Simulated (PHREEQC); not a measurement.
NaOH is added in steps, without added water, to 1 kg of water holding 13 mmol/kgw HF, 0.033 mmol/kgw NaF and 0.0014 mmol/kgw H4SiO4, at 25 °C. Oxygen alone is held at its pressure in air (log pO2 = -0.68). The system is closed to CO2. Nothing may precipitate in this run.

Base run: PHREEQC, ion-association model, wateq4f.dat. Each further column changes one thing. The table gives H4SiO4 (mol/kgw).

```tsv
NaOH added (mol)	base	0.00079 mol/kgw CaCl2 added	H4SiO4 from 1.4e-06 to 2.1e-06 mol/kgw	diluted 100-fold with water	solids may form
0	6.73e-11	6.43e-11	1.01e-10	1.40e-8	6.73e-11
0.002656	5.10e-11	4.99e-11	7.67e-11	3.60e-10	5.10e-11
0.005844	7.01e-11	6.93e-11	1.05e-10	1.57e-10	7.01e-11
0.0085	2.14e-10	2.12e-10	3.22e-10	1.05e-10	2.14e-10
0.01116	4.22e-9	4.20e-9	6.37e-9	7.84e-11	4.22e-9
0.01434	6.66e-8	6.70e-8	9.99e-8	5.93e-11	6.66e-8
0.017	2.26e-8	2.27e-8	3.39e-8	4.89e-11	2.26e-8
```

SiF6-2 is the database's only silicon fluoride. In at least one series the solution becomes supersaturated in solids that the run did not let form, among them Fluorite. Solids allowed in the column 'solids may form': Chalcedony.
